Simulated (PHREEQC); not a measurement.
Consider water at 20 °C with 5.4 mmol/kgw H3AsO3, 13 mmol/kgw NaOH and 50 mmol/kgw NaCl. Closed to the air; pH follows from the charge balance.

Equilibrium calculation in PHREEQC: ion-association model, wateq4f.dat.

| quantity | before | after |
|---|---|---|
| pH | 11.95 | 12.18 |
| ionic strength (mol/kgw) | 0.0630 | 0.0630 |
| SI of Halite (NaCl) | -4.26 | -4.26 |

### Question
Which change was made?
A) H3AsO3 left out
B) 0.037 mol/kgw Na2HPO4 added
C) diluted 2-fold with water

### Answer
A, H3AsO3 left out

No solid was allowed to form.
